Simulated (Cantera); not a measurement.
**Dilute partial oxidation**

A perfectly stirred reactor is fed with C2H4 : O2 : N2 = 0.014 : 0.0027 : 1 (molar parts), at 460000 Pa; it is held at 1175 K, and followed from long to short residence time.

Computed with Cantera and GRI-Mech 3.0 (53 species, 325 reactions). GRI-Mech 3.0 was tuned for natural gas; its chemistry of ethylene as a main component is partial and can be far from experiment. GRI-Mech 3.0 stops at C3 and has no aromatics, soot or wall deposition, so with more carbon than oxygen in the feed, carbon stays in small species such as C2H2 where larger ones or solid carbon would form.

| τ (s) | x C2H4 | x O2 | x CH4 | x NO | x N2O |
|---|---|---|---|---|---|
| 2.1 | 0.00489 | 3.43e-5 | 0.00241 | 1.97e-11 | 1.01e-9 |
| 0.87 | 0.00544 | 5.43e-5 | 0.00224 | 3.13e-11 | 1.42e-9 |
| 0.36 | 0.00618 | 8.60e-5 | 0.00201 | 5.01e-11 | 1.77e-9 |
| 0.15 | 0.00712 | 0.000136 | 0.00173 | 8.10e-11 | 1.98e-9 |
| 0.059 | 0.00824 | 0.000222 | 0.00137 | 1.37e-10 | 2.02e-9 |
| 0.024 | 0.00929 | 0.000359 | 0.00102 | 2.21e-10 | 1.91e-9 |
| 0.0099 | 0.0102 | 0.000576 | 0.000723 | 3.28e-10 | 1.70e-9 |
| 0.0040 | 0.0111 | 0.000910 | 0.000478 | 4.09e-10 | 1.39e-9 |
x: mole fraction; the columns are a selection and need not sum to one.
